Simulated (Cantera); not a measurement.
Input (Python, Cantera):

```python
import numpy as np
import cantera as ct

gas = ct.Solution("gri30.yaml")
gas.TPX = 625, 250000, {'C2H4': 1, 'O2': 2.14, 'N2': 8.06, 'CO2': 0.49}
flame = ct.FreeFlame(gas, width=0.021)
flame.set_refine_criteria(ratio=3, slope=0.08, curve=0.16)
flame.transport_model = "mixture-averaged"
flame.solve(loglevel=0, auto=True)
flame.transport_model = "multicomponent"
flame.soret_enabled = False
flame.solve(loglevel=0, refine_grid=True)
z, T = flame.grid, flame.T
thick = (T[-1] - T[0]) / np.gradient(T, z).max()
show = ['C2H4', 'O2', 'CO2', 'NO', 'H2O2', 'CH2CO']
print(f"laminar burning velocity  {flame.velocity[0] * 100:.3f} cm/s")
print(f"burnt temperature         {T[-1]:.1f} K")
print(f"thermal thickness         {thick * 1e3:.4f} mm")
print(f"grid points               {len(z)}")
z0 = z[flame.heat_release_rate.argmax()]
print(f"{'z/mm':>9s}{'T/K':>9s}{'u/(m/s)':>9s}" + "".join(f"{s:>11s}" for s in show))
rows = []
for k in (-3, -2, -1.5, -1, -0.5, -0.25, 0, 0.25, 0.5, 1, 2, 4, 8):
    zz = z0 + k * thick
    rows.append([k * thick, np.interp(zz, z, T), np.interp(zz, z, flame.velocity),
                 *(np.interp(zz, z, flame.X[gas.species_index(s)]) for s in show)])
    print(f"{rows[-1][0] * 1e3:9.3f}{rows[-1][1]:9.1f}{rows[-1][2]:9.3f}" + "".join(f"{x:11.3e}" for x in rows[-1][3:]))
```

Result:

```
laminar burning velocity  206.625 cm/s
burnt temperature         2374.0 K
thermal thickness         0.1056 mm
grid points               146
     z/mm      T/K  u/(m/s)       C2H4         O2        CO2         NO       H2O2      CH2CO
   -0.317    625.0    2.068  8.548e-02  1.829e-01  4.189e-02  3.359e-11  4.858e-08  6.765e-09
   -0.211    625.5    2.072  8.536e-02  1.826e-01  4.183e-02  3.995e-10  5.689e-07  1.298e-07
   -0.158    627.9    2.085  8.513e-02  1.820e-01  4.173e-02  2.701e-09  3.717e-06  1.359e-06
   -0.106    644.6    2.151  8.432e-02  1.796e-01  4.153e-02  2.097e-08  2.473e-05  1.528e-05
   -0.053    857.4    2.915  7.462e-02  1.587e-01  4.166e-02  5.477e-07  1.992e-04  5.672e-04
   -0.026   1231.8    4.278  5.165e-02  1.214e-01  4.399e-02  2.522e-06  2.329e-04  2.912e-03
    0.000   1642.7    5.843  2.139e-02  7.565e-02  4.886e-02  7.490e-06  2.389e-05  4.485e-03
    0.026   1932.1    6.979  4.384e-03  4.128e-02  5.489e-02  1.817e-05  1.618e-06  2.069e-03
    0.053   2089.0    7.583  4.363e-04  2.127e-02  6.131e-02  3.464e-05  5.116e-07  4.573e-04
    0.106   2176.8    7.887  1.141e-06  7.072e-03  7.254e-02  6.461e-05  2.020e-07  9.223e-06
    0.211   2215.5    7.990  3.209e-11  3.184e-03  8.155e-02  8.542e-05  1.518e-07  7.696e-09
    0.422   2256.0    8.110  2.606e-15  2.124e-03  8.420e-02  9.510e-05  1.159e-07  9.709e-13
    0.845   2299.1    8.240  4.708e-17  1.270e-03  8.524e-02  1.037e-04  8.042e-08  2.698e-15
```

Model: GRI-Mech 3.0 (53 species, 325 reactions), integrated in Cantera. GRI-Mech 3.0 was tuned for natural gas; its chemistry of ethylene as a main component is partial and can be far from experiment. Burning velocities carry a grid error of a few per cent, more on coarse grids.
